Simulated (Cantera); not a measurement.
What does this Cantera script print?

```python
import numpy as np
import cantera as ct

gas_names = """
    NO N2 CrO3
""".split()
cond_names = """
    CrN(s)
""".split()


# ... load() reads the species with a 1 bar reference pressure and builds the phases ...
species = {s.name: s for s in load("nasa_gas.yaml", gas_names) + load("nasa_condensed.yaml", cond_names)}
# Each term lists the table entries of one substance; the one whose range holds T is used.
reactions = {
    'CrN + 3 NO(g) = 2 N2(g) + CrO3(g)':
        [(-1, ['CrN(s)']), (-3, ['NO']), (2, ['N2']), (1, ['CrO3'])],
}


def pick(names, T):
    return next(species[n] for n in names if species[n].thermo.min_temp <= T <= species[n].thermo.max_temp)


results = []
for label, terms in reactions.items():
    print(label)
    print("     T/K   dH/kJ  dS/(J/K)   dG/kJ   log10 K")
    for T in [698, 773, 848, 923, 998, 1073, 1148, 1223, 1298, 1373, 1448]:
        used = [(nu, pick(names, T)) for nu, names in terms]
        dH = sum(nu * s.thermo.h(T) for nu, s in used) / 1e6
        dS = sum(nu * s.thermo.s(T) for nu, s in used) / 1e3
        dG = dH - T * dS / 1e3
        logK = -dG * 1e6 / (ct.gas_constant * T * np.log(10))
        results.append((label, T, dH, dS, dG, logK, [s.name for _, s in used]))
        print(f"{T:8g} {dH:8.1f} {dS:8.1f} {dG:8.1f} {logK:8.2f}")
```

It prints:

```
CrN + 3 NO(g) = 2 N2(g) + CrO3(g)
     T/K   dH/kJ  dS/(J/K)   dG/kJ   log10 K
     698   -455.2    -33.3   -432.0    32.32
     773   -456.0    -34.4   -429.4    29.02
     848   -456.8    -35.4   -426.8    26.29
     923   -457.6    -36.3   -424.1    24.00
     998   -458.4    -37.1   -421.4    22.05
    1073   -459.2    -37.9   -418.5    20.37
    1148   -460.0    -38.7   -415.7    18.91
    1223   -460.9    -39.4   -412.7    17.63
    1298   -461.8    -40.1   -409.8    16.49
    1373   -462.7    -40.8   -406.7    15.47
    1448   -463.6    -41.4   -403.6    14.56
```

Source: NASA polynomial tables (part measured, part estimated), evaluated in Cantera. Condensed species are held in their standard states even where they would react or evaporate.
